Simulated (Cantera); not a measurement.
Charge: 1 mol Si, 0.17 mol O₂, a varied amount of H₂, at 1130 Torr.

Method: chemical equilibrium by Gibbs-energy minimisation in Cantera with the NASA 1993 tables (ideal gas, pure condensed phases). Candidate condensed phases: H₂O, Si, SiO₂; 18 gas species. Each liquid is taken as pure. Mutual solubility and eutectic melting of coexisting phases are not modelled. The tables hold silica as quartz up to 1696 K and as liquid above; real silica turns to tridymite and cristobalite and melts near 1996 K. Rates play no part.

Stable condensed phases, one row left out:

```
T in K \ n(H₂) in mol
         2.7   4 5.8 8.4  12  18  26  37  54
   1948    A   A   A   A   A   A   A   A   A
   1898    B   A   A   A   A   A   A   A   A
   1848    B   B   B   A   A   A   A   A   A
   1748    B   B   B   B   B   B   A   A   A
   1698    B   B   B   B   B   B   B   B   A
   1648    B   B   B   B   B   B   B   B   B
   1598    B   B   B   B   B   B   B   B   B
   1548    B   B   B   B   B   B   B   B   B
```

A: Si; B: Si + SiO₂.

**Question.** Give the row for 1798 K.

**Answer.** 2.7: Si + SiO₂; 4: Si + SiO₂; 5.8: Si + SiO₂; 8.4: Si + SiO₂; 12: Si + SiO₂; 18: Si; 26: Si; 37: Si; 54: Si.
